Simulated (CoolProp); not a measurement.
A single-stage vapour-compression cycle with the fluid: evaporating at 242.15 K (dew point), condensing at 312.15 K (bubble point), superheat 8 K, subcooling 2 K, compressor efficiency 0.7, no pressure losses. The same conditions are run with several fluids, on thermodynamics alone (safety and materials aside).

Computed with CoolProp (reference Helmholtz-energy equation of state of each fluid (R1123: Akasaka 2020; R143a: Lemmon and Jacobsen 2000; R245fa: Akasaka 2015; dimethyl ether: Wu 2011; R1234ze(E): Thol 2016)).

Question: Rank R1123, R143a, R245fa, dimethyl ether, R1234ze(E) by cooling COP, highest first.

Answer: dimethyl ether (1.85), R245fa (1.81), R1234ze(E) (1.69), R143a (1.56), R1123 (1.44)

```json
[
 {"fluid": "R1123", "pressure ratio": "7.66", "discharge temperature (K)": "357.7", "refrigerating effect (kJ/kg)": "104", "volumetric capacity (kJ/m³)": "1730"},
 {"fluid": "R143a", "pressure ratio": "8.66", "discharge temperature (K)": "349.9", "refrigerating effect (kJ/kg)": "118", "volumetric capacity (kJ/m³)": "1060"},
 {"fluid": "R245fa", "pressure ratio": "23.4", "discharge temperature (K)": "344.4", "refrigerating effect (kJ/kg)": "140", "volumetric capacity (kJ/m³)": "94.1"},
 {"fluid": "dimethyl ether", "pressure ratio": "11.3", "discharge temperature (K)": "376.8", "refrigerating effect (kJ/kg)": "323", "volumetric capacity (kJ/m³)": "565"},
 {"fluid": "R1234ze(E)", "pressure ratio": "12.8", "discharge temperature (K)": "340.6", "refrigerating effect (kJ/kg)": "118", "volumetric capacity (kJ/m³)": "387"}
]
```
